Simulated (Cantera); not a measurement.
A closed system holds: 1 mol SiC, 0.11 mol O2, 41 mol H2.

Method: chemical equilibrium by Gibbs-energy minimisation in Cantera with the NASA 1993 tables (ideal gas, pure condensed phases). Candidate condensed phases: C, C6H6, C7H8, C8H18, H2O, Si, SiC, SiO2; 123 gas species. Mutual solubility and eutectic melting of coexisting phases are not modelled. The tables hold silica as quartz up to 1696 K and as liquid above; real silica turns to tridymite and cristobalite and melts near 1996 K. Rates play no part.

Problem. What condenses at these points (T in °C, P in Pa): (802, 42); (802, 320); (1052, 1000000); (952, 130000); (1152, 42); (1002, 320)?

Solution. 
```csv
T (°C),P in Pa,condensed phases,Si condensed (%)
802,42,SiC + SiO2,100.0
802,320,C + SiC + SiO2,100.0
1052,1000000,SiC + SiO2,100.0
952,130000,SiC + SiO2,100.0
1152,42,SiC,89.0
1002,320,SiC + SiO2,99.0
```
